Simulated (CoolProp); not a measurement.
A simple Rankine cycle with acetone: condensing at 324.15 K, boiler at 0.49 MPa, turbine inlet 424.2 K, turbine efficiency 0.75, pump efficiency 0.6, no recuperator. Each further row changes one setting.

Values from CoolProp's reference Helmholtz-energy equation of state, Lemmon 2006. It is a short technical equation, of lower accuracy than the large ones.

| case | thermal efficiency (%) | net work (kJ/kg) | heat in (kJ/kg) | turbine exit temperature (K) | volume ratio over the turbine |
|---|---|---|---|---|---|
| as stated | 10.6 | 68.5 | 648 | 370.9 | 5.38 |
| turbine inlet 444.2 K | 10.6 | 72.9 | 684 | 391.5 | 5.37 |
| condensing temperature 316.15 K | 11.9 | 79.2 | 665 | 363.0 | 7.09 |
| boiler pressure 0.343 MPa | 8.7 | 56.6 | 654 | 382.8 | 3.79 |
| turbine efficiency 0.65 | 9.2 | 59.3 | 648 | 376.8 | 5.48 |
